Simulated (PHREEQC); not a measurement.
PHREEQC input (ion-association model, phreeqc.dat):

```
SOLUTION 1
  temp 20
  units mmol/kgw
  pH 3.62
  pe 10.6
  Na 11
  K 1.42
  Ca 4.29
  Mg 1.77
  Cl 3.58
  S(6) 10.5
  Pb 0.125
  Cu(2) 0.213
  Zn 0.0657
END
```

Output (species under 1e-12 mol/kgw left out):

```
Initial solution 1.

-----------------------------Solution composition------------------------------

	Elements           Molality       Moles

	Ca                4.290e-03   4.290e-03
	Cl                3.580e-03   3.580e-03
	Cu(2)             2.130e-04   2.130e-04
	K                 1.420e-03   1.420e-03
	Mg                1.770e-03   1.770e-03
	Na                1.100e-02   1.100e-02
	Pb                1.250e-04   1.250e-04
	S(6)              1.050e-02   1.050e-02
	Zn                6.570e-05   6.570e-05

----------------------------Description of solution----------------------------

                                       pH  =   3.620
                                       pe  =  10.600
    Specific Conductance (µS/cm,  20°C)  = 2106
                        Density (g/cm³)  =   0.99979
                               Volume (L)  =   1.00191
                        Activity of water  =   0.999
                 Ionic strength (mol/kgw)  =   3.380e-02
                       Mass of water (kg)  =   1.000e+00
                 Total alkalinity (eq/kg)  =  -3.832e-04
                       Temperature (°C)  =  20.00
                  Electrical balance (eq)  =   1.151e-03
 Percent error, 100*(Cat-|An|)/(Cat+|An|)  =   2.74
                               Iterations  =   5
                                  Total H  = 1.110128e+02
                                  Total O  = 5.554822e+01

----------------------------Distribution of species----------------------------

                                               Log       Log       Log    mole V
   Species          Molality    Activity  Molality  Activity     Gamma  cm³/mol

   H+              2.756e-04   2.399e-04    -3.560    -3.620    -0.060      0.00
   OH-             3.404e-11   2.852e-11   -10.468   -10.545    -0.077     -4.16
   H2O             5.551e+01   9.995e-01     1.744    -0.000     0.000     18.05
Ca            4.290e-03
   Ca+2            3.110e-03   1.631e-03    -2.507    -2.787    -0.280    -17.79
   CaSO4           1.178e-03   1.187e-03    -2.929    -2.926     0.003      7.30
   CaHSO4+         2.069e-06   1.748e-06    -5.684    -5.758    -0.073     (0)
   CaOH+           1.336e-12   1.128e-12   -11.874   -11.948    -0.073     (0)
Cl            3.580e-03
   Cl-             3.576e-03   3.004e-03    -2.447    -2.522    -0.076     18.04
   PbCl+           3.415e-06   2.884e-06    -5.467    -5.540    -0.073      7.85
   CuCl+           5.876e-07   4.945e-07    -6.231    -6.306    -0.075      2.17
   ZnCl+           1.705e-07   1.435e-07    -6.768    -6.843    -0.075    -19.19
   PbCl2           1.498e-08   1.510e-08    -7.824    -7.821     0.003     34.54
   CuCl2           7.491e-10   7.549e-10    -9.125    -9.122     0.003     24.79
   ZnCl2           4.388e-10   4.423e-10    -9.358    -9.354     0.003    112.53
   PbCl3-          4.134e-11   3.491e-11   -10.384   -10.457    -0.073     65.43
   ZnOHCl          9.134e-12   9.206e-12   -11.039   -11.036     0.003     (0)
   ZnCl3-          1.718e-12   1.446e-12   -11.765   -11.840    -0.075     16.34
Cu(2)         2.130e-04
   Cu+2            1.472e-04   7.846e-05    -3.832    -4.105    -0.273    -26.18
   CuSO4           6.524e-05   6.575e-05    -4.185    -4.182     0.003     12.42
   CuCl+           5.876e-07   4.945e-07    -6.231    -6.306    -0.075      2.17
   CuOH+           3.884e-09   3.269e-09    -8.411    -8.486    -0.075     (0)
   CuCl2           7.491e-10   7.549e-10    -9.125    -9.122     0.003     24.79
   Cu(OH)2         2.824e-11   2.846e-11   -10.549   -10.546     0.003     (0)
   Cu2(OH)2+2      5.549e-12   2.822e-12   -11.256   -11.549    -0.294     (0)
K             1.420e-03
   K+              1.383e-03   1.160e-03    -2.859    -2.936    -0.076      8.96
   KSO4-           3.727e-05   3.171e-05    -4.429    -4.499    -0.070     34.10
Mg            1.770e-03
   Mg+2            1.210e-03   6.458e-04    -2.917    -3.190    -0.273    -21.23
   MgSO4           5.602e-04   5.646e-04    -3.252    -3.248     0.003      5.63
   MgOH+           7.199e-12   6.172e-12   -11.143   -11.210    -0.067     (0)
Na            1.100e-02
   Na+             1.078e-02   9.135e-03    -1.967    -2.039    -0.072     -1.54
   NaSO4-          2.215e-04   1.885e-04    -3.655    -3.725    -0.070     15.19
Pb            1.250e-04
   PbSO4           6.490e-05   6.541e-05    -4.188    -4.184     0.003     (0)
   Pb+2            5.380e-05   2.736e-05    -4.269    -4.563    -0.294    -15.08
   PbCl+           3.415e-06   2.884e-06    -5.467    -5.540    -0.073      7.85
   Pb(SO4)2-2      2.869e-06   1.459e-06    -5.542    -5.836    -0.294     (0)
   PbCl2           1.498e-08   1.510e-08    -7.824    -7.821     0.003     34.54
   PbOH+           2.632e-09   2.223e-09    -8.580    -8.653    -0.073     (0)
   PbCl3-          4.134e-11   3.491e-11   -10.384   -10.457    -0.073     65.43
   Pb2OH+3         6.233e-12   1.361e-12   -11.205   -11.866    -0.661     (0)
S(6)          1.050e-02
   SO4-2           8.236e-03   4.251e-03    -2.084    -2.371    -0.287     14.35
   CaSO4           1.178e-03   1.187e-03    -2.929    -2.926     0.003      7.30
   MgSO4           5.602e-04   5.646e-04    -3.252    -3.248     0.003      5.63
   NaSO4-          2.215e-04   1.885e-04    -3.655    -3.725    -0.070     15.19
   HSO4-           1.055e-04   8.910e-05    -3.977    -4.050    -0.073     40.04
   CuSO4           6.524e-05   6.575e-05    -4.185    -4.182     0.003     12.42
   PbSO4           6.490e-05   6.541e-05    -4.188    -4.184     0.003     (0)
   KSO4-           3.727e-05   3.171e-05    -4.429    -4.499    -0.070     34.10
   ZnSO4           2.112e-05   2.129e-05    -4.675    -4.672     0.003     22.58
   Pb(SO4)2-2      2.869e-06   1.459e-06    -5.542    -5.836    -0.294     (0)
   CaHSO4+         2.069e-06   1.748e-06    -5.684    -5.758    -0.073     (0)
   Zn(SO4)2-2      1.504e-06   7.650e-07    -5.823    -6.116    -0.294    -16.83
Zn            6.570e-05
   Zn+2            4.290e-05   2.221e-05    -4.368    -4.653    -0.286    -24.61
   ZnSO4           2.112e-05   2.129e-05    -4.675    -4.672     0.003     22.58
   Zn(SO4)2-2      1.504e-06   7.650e-07    -5.823    -6.116    -0.294    -16.83
   ZnCl+           1.705e-07   1.435e-07    -6.768    -6.843    -0.075    -19.19
   ZnCl2           4.388e-10   4.423e-10    -9.358    -9.354     0.003    112.53
   ZnOH+           8.171e-11   6.901e-11   -10.088   -10.161    -0.073     (0)
   ZnOHCl          9.134e-12   9.206e-12   -11.039   -11.036     0.003     (0)
   ZnCl3-          1.718e-12   1.446e-12   -11.765   -11.840    -0.075     16.34

------------------------------Saturation indices-------------------------------

  Phase               SI** log IAP   log K(293 K,   1 atm)

  Anglesite         0.88     -6.93   -7.82  PbSO4
  Gypsum           -0.58     -5.16   -4.58  CaSO4:2H2O
  H2(g)           -28.48    -31.57   -3.09  H2
  H2O(g)           -1.63     -0.00    1.63  H2O
  Halite           -6.13     -4.56    1.57  NaCl
  O2(g)           -28.03    -30.89   -2.85  O2
  Pb(OH)2          -5.65      2.68    8.32  Pb(OH)2
  Sylvite          -6.33     -5.46    0.87  KCl
  Zn(OH)2(e)       -8.91      2.59   11.50  Zn(OH)2

**For a gas, SI = log10(fugacity). Fugacity = pressure * phi / 1 atm.
  For ideal gases, phi = 1.
```

This is a speciation only: nothing precipitates in the calculation. The solution is supersaturated, for example in Anglesite, so a real one may precipitate; this is no full list. Rows of some solids may be left out of the saturation table.
